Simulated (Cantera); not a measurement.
Fluorocarbon and chlorocarbon gases: CH3Cl + Si

A closed system holds: 1 mol CH3Cl, 0.021 mol Si.

Equilibrium computed with Cantera from the NASA thermochemical tables; the gas is ideal and each condensed phase is pure. Candidate condensed phases: C, C6H6, C7H8, C8H18, Si, SiC; 109 gas species. The tables' values for SiCl3 are old estimates. Rates play no part.

Problem. Map the stable condensed phases over T = 1300, 1350, 1400, 1450, 1500, 1550, 1600, 1650, 1700, 1750, 1800, 1850 K and P in Pa = 1, 3.6, 13, 46, 170, 600, 2200, 7700, 28000, 100000.

Solution. 
```
T in K \ P in Pa
              1    3.6     13     46    170    600   2200   7700  28000 100000
   1850       A      A      A      A      A      A      A      A      A      A
   1800       A      A      A      A      A      A      A      A      A      A
   1750       A      A      A      A      A      A      A      A      A      A
   1700       A      A      A      A      A      A      A      A      A      A
   1650       A      A      A      A      A      A      A      A      A      A
   1600       A      A      A      A      A      A      A      A      A      A
   1550       A      A      A      A      A      A      A      A      A      A
   1500       B      A      A      A      A      A      A      A      A      A
   1450       B      B      B      B      B      A      A      A      A      A
   1400       B      B      B      B      B      B      A      A      A      A
   1350       B      B      B      B      B      B      A      A      A      A
   1300       B      B      B      B      B      A      A      A      A      A
```
A: C; B: C + SiC.
